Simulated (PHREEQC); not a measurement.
PHREEQC input (ion-association model, wateq4f.dat):

```
SOLUTION_SPECIES
  PO4-3 + 3H+ = H3PO4  # constants of phreeqc.dat
    -log_k 21.721
    -delta_h -10.1 kJ
SOLUTION 1
  temp 25
  units mol/kgw
  pH 7 charge
  S(6) 0.075
  P 0.0011
  K 0.0011
END
```

Output:

```
Initial solution 1.

-----------------------------Solution composition------------------------------

	Elements           Molality       Moles

	K                 1.100e-03   1.100e-03
	P                 1.100e-03   1.100e-03
	S(6)              7.500e-02   7.500e-02

----------------------------Description of solution----------------------------

                                       pH  =   1.126      Charge balance
                                       pe  =   4.000
                        Activity of water  =   0.997
                 Ionic strength (mol/kgw)  =   1.091e-01
                       Mass of water (kg)  =   1.000e+00
                 Total alkalinity (eq/kg)  =  -1.500e-01
                       Temperature (°C)  =  25.00
                  Electrical balance (eq)  =   5.551e-17
 Percent error, 100*(Cat-|An|)/(Cat+|An|)  =   0.00
                               Iterations  =  11
                                  Total H  = 1.111646e+02
                                  Total O  = 5.581062e+01

----------------------------Distribution of species----------------------------

                                               Log       Log       Log    mole V
   Species          Molality    Activity  Molality  Activity     Gamma  cm³/mol

   H+              9.103e-02   7.481e-02    -1.041    -1.126    -0.085      0.00
   OH-             1.767e-13   1.334e-13   -12.753   -12.875    -0.122     (0)
   H2O             5.551e+01   9.971e-01     1.744    -0.001     0.000     18.07
H(0)          7.727e-14
   H2              3.864e-14   3.962e-14   -13.413   -13.402     0.011     (0)
K             1.100e-03
   K+              1.056e-03   8.002e-04    -2.976    -3.097    -0.120     (0)
   KSO4-           4.411e-05   3.454e-05    -4.355    -4.462    -0.106     (0)
   KHPO4-          1.514e-13   1.185e-13   -12.820   -12.926    -0.106     (0)
O(0)          0.000e+00
   O2              0.000e+00   0.000e+00   -65.589   -65.578     0.011     (0)
P             1.100e-03
   H3PO4           9.831e-04   1.008e-03    -3.007    -2.996     0.011     (0)
   H2PO4-          1.169e-04   9.153e-05    -3.932    -4.038    -0.106     (0)
   HPO4-2          2.077e-10   7.596e-11    -9.683   -10.119    -0.437     (0)
   KHPO4-          1.514e-13   1.185e-13   -12.820   -12.926    -0.106     (0)
   PO4-3           4.400e-21   4.578e-22   -20.357   -21.339    -0.983     (0)
S(6)          7.500e-02
   HSO4-           5.799e-02   4.469e-02    -1.237    -1.350    -0.113     (0)
   SO4-2           1.697e-02   6.144e-03    -1.770    -2.212    -0.441     (0)
   KSO4-           4.411e-05   3.454e-05    -4.355    -4.462    -0.106     (0)

------------------------------Saturation indices-------------------------------

  Phase               SI** log IAP   log K(298 K,   1 atm)

  H2(g)           -10.25    -13.40   -3.15  H2
  H2O(g)           -1.51     -0.00    1.51  H2O
  O2(g)           -62.69    -65.58   -2.89  O2

**For a gas, SI = log10(fugacity). Fugacity = pressure * phi / 1 atm.
  For ideal gases, phi = 1.
```

This is a speciation only: nothing precipitates in the calculation. Complexes and solids missing from the database can't appear. H3PO4, which wateq4f.dat lacks, is added to it with the constant of phreeqc.dat. Rows of some solids may be left out of the saturation table. The pe isn't typed and stays at its default of 4, so the indices of metals, sulfur and redox gases mean little.
